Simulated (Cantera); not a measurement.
A Cantera script and what it prints.

```python
import numpy as np
import cantera as ct

gas_names = """
    F FO FO2 F2 F2O FS2F,fluorodisu O O2 O3 S SF SF2 SF3 SF4 SF5 SF6 SO SOF2 SO2 SO2F2 SO3 S2
    S2F2,thiothiony S2O S8
""".split()
cond_names = """
    S(cr1) S(cr2) S(L)
""".split()


# ... load() reads the species with a 1 bar reference pressure and builds the phases ...
atoms = {
    'SF6': {'S': 1, 'F': 6},
    'SO2': {'S': 1, 'O': 2},
}
top_T = {}  # K; cautious upper limits of use, not melting points


# ... equilibrate(T, P, feed) seeds the gas with the atoms and calls Mixture.equilibrate('TP', solver="vcs", rtol=1e-11, max_steps=5000) ...
results = []
feed = {'SF6': 1, 'SO2': 0.066}  # mol
T = 1250  # K
P = 1000  # Pa
mix = equilibrate(T, P, feed)
results.append((T, P, feed, dict(zip(mix.species_names, mix.species_moles))))
print(gas.report(threshold=0.0001))
for i in range(1, mix.n_phases):
    print(f"{mix.phase(i).name:16s} {mix.phase_moles(i):12.5e} mol")
```

Output:

```
       temperature   1250 K
          pressure   1000 Pa
           density   0.013242 kg/m^3
  mean mol. weight   137.63 kg/kmol
   phase of matter   gas

                          1 kg             1 kmol
                     ---------------   ---------------
          enthalpy       -7.3019e+06        -1.005e+09  J
   internal energy       -7.3774e+06       -1.0153e+09  J
           entropy            3706.7        5.1015e+05  J/K
    Gibbs function       -1.1935e+07       -1.6426e+09  J
 heat capacity c_p            1035.2        1.4248e+05  J/K
 heat capacity c_v             974.8        1.3416e+05  J/K

                      mass frac. Y      mole frac. X     chem. pot. / RT
                     ---------------   ---------------   ---------------
                 F         0.0032439          0.023499           -21.597
                O2        5.0934e-05        0.00021907           -40.241
               SF4          0.052138          0.066409           -124.23
               SF5        0.00025358        0.00027468           -145.83
               SF6           0.89808            0.8463           -167.42
              SOF2         0.0037174         0.0059453           -101.16
             SO2F2          0.042445           0.05724           -121.28
     [  +18 minor]        6.7712e-05        0.00011488

S(L)              0.00000e+00 mol
```

Cantera equilibrium calculation (NASA polynomials, part measured and part estimated; ideal gas, pure solids and liquids). The tables' values for SOF2, SF5, SF3 are old estimates; treat these amounts as uncertain.
